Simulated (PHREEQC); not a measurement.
2.5 g of hydrous ferric oxide (600 m²/g; 0.2 weak and 0.005 strong sites per Fe, Dzombak-Morel constants, diffuse double layer) in 1 kg of water with 0.001 mol/kgw of an inert sodium salt and 0.00014 mol CuCl2, 0.0056 mol CuSO4 and 8.6e-06 mol BaCl2, at 25 °C; the pH is set by adding NaOH or the inert anion's acid. Oxygen is held at 0.21 atm. No CO2 enters from the air. Precipitation was switched off in this run.

Base run: PHREEQC, ion-association model, wateq4f.dat. Each further column changes one thing. The table gives S sorbed (%).

```csv
pH,base,no electrostatic term (-no_edl),background salt from 0.001 to 0.0001 mol/kgw,oxide from 2.5 to 12 g/kgw,0.00093 mol/kgw ZnSO4 added
3,47.2,0.7,47.3,100.0,40.5
3.75,47.1,0.7,47.2,100.0,40.5
4.5,45.9,0.6,46.0,100.0,39.4
4.88,43.7,0.4,43.9,100.0,37.6
5.62,34.9,0.1,35.0,99.7,29.9
6.38,30.2,0.0,30.3,95.3,25.7
7.12,29.1,0.0,29.3,68.9,24.7
7.5,28.7,0.0,28.9,49.4,24.4
8.25,24.3,0.0,24.5,12.9,21.3
9,8.4,0.0,8.5,0.9,8.7
```

In at least one series the solution becomes supersaturated in solids that the run did not let form, among them Barite, Cu(OH)2, Brochantite, Antlerite, Atacamite. The database's constant for dissolved Cu(OH)2 is higher than later reviews accept. The oxide is taken as insoluble; below pH 4 it would dissolve.
